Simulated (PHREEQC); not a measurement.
PHREEQC input (ion-association model, wateq4f.dat):

```
SOLUTION 1
  temp 43
  units mol/kgw
  pH 7 charge
  S(6) 0.0202
  Cl 0.00267
  Fe(3) 0.00089
  Mn(2) 0.013
  C(4) 1 CO2(g) 0
END
```

Output (species under 1e-10 mol/kgw left out):

```
Initial solution 1.

-----------------------------Solution composition------------------------------

	Elements           Molality       Moles

	C(4)              2.205e-02   2.205e-02  Equilibrium with CO2(g)
	Cl                2.670e-03   2.670e-03
	Fe(3)             8.900e-04   8.900e-04
	Mn(2)             1.300e-02   1.300e-02
	S(6)              2.020e-02   2.020e-02

----------------------------Description of solution----------------------------

                                       pH  =   2.129      Charge balance
                                       pe  =   4.000
                        Activity of water  =   0.999
                 Ionic strength (mol/kgw)  =   4.491e-02
                       Mass of water (kg)  =   1.000e+00
                 Total alkalinity (eq/kg)  =  -1.618e-02
                       Total CO2 (mol/kg)  =   2.205e-02
                       Temperature (°C)  =  43.00
                  Electrical balance (eq)  =   1.665e-16
 Percent error, 100*(Cat-|An|)/(Cat+|An|)  =   0.00
                               Iterations  =  14
                                  Total H  = 1.110269e+02
                                  Total O  = 5.563117e+01

----------------------------Distribution of species----------------------------

                                               Log       Log       Log    mole V
   Species          Molality    Activity  Molality  Activity     Gamma  cm³/mol

   H+              8.692e-03   7.425e-03    -2.061    -2.129    -0.068      0.00
   H2O             5.551e+01   9.989e-01     1.744    -0.000     0.000     18.18
C(4)          2.205e-02
   CO2             2.205e-02   2.228e-02    -1.657    -1.652     0.004     (0)
   HCO3-           1.844e-06   1.530e-06    -5.734    -5.815    -0.081     (0)
   MnHCO3+         6.878e-07   5.686e-07    -6.163    -6.245    -0.083     (0)
Cl            2.670e-03
   Cl-             2.624e-03   2.138e-03    -2.581    -2.670    -0.089     (0)
   MnCl+           4.393e-05   3.631e-05    -4.357    -4.440    -0.083     (0)
   FeCl+2          2.024e-06   9.453e-07    -5.694    -6.024    -0.331     (0)
   MnCl2           3.354e-08   3.389e-08    -7.474    -7.470     0.004     (0)
   FeCl2+          6.411e-09   5.270e-09    -8.193    -8.278    -0.085     (0)
Fe(3)         8.900e-04
   FeSO4+          7.089e-04   5.861e-04    -3.149    -3.232    -0.083     (0)
   Fe(SO4)2-       7.156e-05   5.883e-05    -4.145    -4.230    -0.085     (0)
   FeOH+2          4.320e-05   2.017e-05    -4.365    -4.695    -0.331     (0)
   Fe+3            3.531e-05   8.549e-06    -4.452    -5.068    -0.616     (0)
   FeHSO4+2        2.664e-05   1.217e-05    -4.574    -4.915    -0.340     (0)
   Fe(OH)2+        2.062e-06   1.711e-06    -5.686    -5.767    -0.081     (0)
   FeCl+2          2.024e-06   9.453e-07    -5.694    -6.024    -0.331     (0)
   Fe2(OH)2+4      1.248e-07   5.431e-09    -6.904    -8.265    -1.361     (0)
   FeCl2+          6.411e-09   5.270e-09    -8.193    -8.278    -0.085     (0)
Mn(2)         1.300e-02
   Mn+2            8.599e-03   4.170e-03    -2.066    -2.380    -0.314     (0)
   MnSO4           4.356e-03   4.401e-03    -2.361    -2.356     0.004     (0)
   MnCl+           4.393e-05   3.631e-05    -4.357    -4.440    -0.083     (0)
   MnHCO3+         6.878e-07   5.686e-07    -6.163    -6.245    -0.083     (0)
   MnCl2           3.354e-08   3.389e-08    -7.474    -7.470     0.004     (0)
S(6)          2.020e-02
   SO4-2           9.234e-03   4.294e-03    -2.035    -2.367    -0.333     (0)
   HSO4-           5.731e-03   4.714e-03    -2.242    -2.327    -0.085     (0)
   MnSO4           4.356e-03   4.401e-03    -2.361    -2.356     0.004     (0)
   FeSO4+          7.089e-04   5.861e-04    -3.149    -3.232    -0.083     (0)
   Fe(SO4)2-       7.156e-05   5.883e-05    -4.145    -4.230    -0.085     (0)
   FeHSO4+2        2.664e-05   1.217e-05    -4.574    -4.915    -0.340     (0)

------------------------------Saturation indices-------------------------------

  Phase               SI** log IAP   log K(316 K,   1 atm)

  Birnessite      -29.46     14.14   43.60  MnO2
  CO2(g)           -0.00     -1.65   -1.65  CO2
  Fe(OH)2.7Cl.3     2.92     -0.12   -3.04  Fe(OH)2.7Cl0.3
  Fe(OH)3(a)       -3.57      1.32    4.89  Fe(OH)3
  Goethite          2.92      1.32   -1.60  FeOOH
  H2(g)           -12.26    -15.48   -3.22  H2
  H2O(g)           -1.07     -0.00    1.07  H2O
  Hausmannite     -38.94     17.89   56.83  Mn3O4
  Hematite          7.93      2.64   -5.30  Fe2O3
  JarositeH        -1.60     -9.30   -7.69  (H3O)Fe3(SO4)2(OH)6
  Maghemite        -3.75      2.64    6.39  Fe2O3
  Manganite       -17.33      8.01   25.34  MnOOH
  MnCl2:4H2O      -11.16     -7.72    3.44  MnCl2:4H2O
  MnSO4            -6.77     -4.75    2.02  MnSO4
  Nsutite         -28.43     14.14   42.56  MnO2
  O2(g)           -52.94    -55.94   -3.00  O2
  Pyrochroite     -13.32      1.88   15.20  Mn(OH)2
  Pyrolusite      -24.53     14.14   38.66  MnO2
  Rhodochrosite    -5.08    -16.27  -11.19  MnCO3
  Rhodochrosite(d)  -5.88    -16.27  -10.39  MnCO3

**For a gas, SI = log10(fugacity). Fugacity = pressure * phi / 1 atm.
  For ideal gases, phi = 1.
```

No solid was allowed to form. Examples of supersaturated solids here: Hematite (slow to form), Goethite (slow to form). Others may be too. Complexes and solids missing from the database can't appear. Away from 25 °C the constants follow the database's enthalpies or fits; those with neither stay at their 25 °C values. Rows of some solids may be left out of the saturation table. The pe isn't typed and stays at its default of 4, so the indices of metals, sulfur and redox gases mean little. Solids whose constants lack an enthalpy keep their 25 °C log K in the table.
